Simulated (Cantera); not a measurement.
## Reactions in the system C-H-N-Ti

Cantera with NASA thermochemical tables; ideal gases at 1 bar, condensed phases pure. Values are per mole of reaction as written; species without (g) are pure solids or liquids, kept so even where they would boil at 1 bar. TiN, TiC: taken at fixed stoichiometry.

4 TiC + 5 N2(g) + 2 CH3(g) → 6 HCN(g) + 4 TiN

| T (K) | ΔH° (kJ) | ΔS° (J/K) | ΔG° (kJ) | log10 K |
|---|---|---|---|---|
| 1125 | -80.8 | -85.3 | 15.1 | -0.70 |
| 1175 | -79.6 | -84.2 | 19.4 | -0.86 |
| 1225 | -78.3 | -83.1 | 23.5 | -1.00 |
| 1275 | -77.0 | -82.1 | 27.7 | -1.13 |
| 1325 | -75.6 | -81.0 | 31.7 | -1.25 |
| 1375 | -74.3 | -80.0 | 35.8 | -1.36 |
